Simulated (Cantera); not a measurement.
Cantera run:

```python
import numpy as np
import cantera as ct

gas_names = """
    NO NO2 N2O
""".split()
cond_names = """
    Fe2O3(s) Fe3O4(s) Fe(a) Fe(c) Fe(d) Fe(L)
""".split()


# ... load() reads the species with a 1 bar reference pressure and builds the phases ...
species = {s.name: s for s in load("nasa_gas.yaml", gas_names) + load("nasa_condensed.yaml", cond_names)}
# Each term lists the table entries of one substance; the one whose range holds T is used.
reactions = {
    'NO(g) + 3 Fe2O3 = 2 Fe3O4 + NO2(g)':
        [(-1, ['NO']), (-3, ['Fe2O3(s)']), (2, ['Fe3O4(s)']), (1, ['NO2'])],
    '2 Fe + 6 NO(g) = Fe2O3 + 3 N2O(g)':
        [(-2, ['Fe(a)', 'Fe(c)', 'Fe(d)', 'Fe(L)']), (-6, ['NO']), (1, ['Fe2O3(s)']), (3, ['N2O'])],
    'Fe3O4 + 4 NO(g) = 4 NO2(g) + 3 Fe':
        [(-1, ['Fe3O4(s)']), (-4, ['NO']), (4, ['NO2']), (3, ['Fe(a)', 'Fe(c)', 'Fe(d)', 'Fe(L)'])],
}


def pick(names, T):
    return next(species[n] for n in names if species[n].thermo.min_temp <= T <= species[n].thermo.max_temp)


results = []
for label, terms in reactions.items():
    print(label)
    print("     T/K   dH/kJ  dS/(J/K)   dG/kJ   log10 K")
    for T in [300, 573, 648, 723, 798, 873, 948, 1023]:
        used = [(nu, pick(names, T)) for nu, names in terms]
        dH = sum(nu * s.thermo.h(T) for nu, s in used) / 1e6
        dS = sum(nu * s.thermo.s(T) for nu, s in used) / 1e3
        dG = dH - T * dS / 1e3
        logK = -dG * 1e6 / (ct.gas_constant * T * np.log(10))
        results.append((label, T, dH, dS, dG, logK, [s.name for _, s in used]))
        print(f"{T:8g} {dH:8.1f} {dS:8.1f} {dG:8.1f} {logK:8.2f}")
```

Result:

```
NO(g) + 3 Fe2O3 = 2 Fe3O4 + NO2(g)
     T/K   dH/kJ  dS/(J/K)   dG/kJ   log10 K
     300    179.0     59.4    161.2   -28.06
     573    179.0     57.7    145.9   -13.30
     648    181.7     62.0    141.4   -11.40
     723    184.2     65.8    136.6    -9.87
     798    185.8     67.8    131.6    -8.62
     873    185.5     67.5    126.5    -7.57
     948    183.5     65.4    121.5    -6.70
    1023    181.1     62.9    116.7    -5.96
2 Fe + 6 NO(g) = Fe2O3 + 3 N2O(g)
     T/K   dH/kJ  dS/(J/K)   dG/kJ   log10 K
     300  -1128.1   -571.8   -956.6   166.56
     573  -1123.7   -562.6   -801.3    73.05
     648  -1121.0   -558.1   -759.3    61.20
     723  -1117.8   -553.5   -717.6    51.84
     798  -1114.2   -548.8   -676.3    44.27
     873  -1110.7   -544.6   -635.3    38.01
     948  -1107.9   -541.6   -594.6    32.76
    1023  -1107.1   -540.7   -554.0    28.29
Fe3O4 + 4 NO(g) = 4 NO2(g) + 3 Fe
     T/K   dH/kJ  dS/(J/K)   dG/kJ   log10 K
     300    891.5     53.3    875.6  -152.45
     573    878.2     22.5    865.4   -78.88
     648    873.3     14.4    864.0   -69.64
     723    868.2      7.0    863.2   -62.36
     798    863.5      0.8    862.9   -56.48
     873    860.1     -3.4    863.0   -51.64
     948    858.7     -4.8    863.3   -47.57
    1023    860.8     -2.8    863.7   -44.10
```

Cantera with NASA thermochemical tables; ideal gases at 1 bar, condensed phases pure. Condensed species are held in their standard states even where they would react or evaporate.
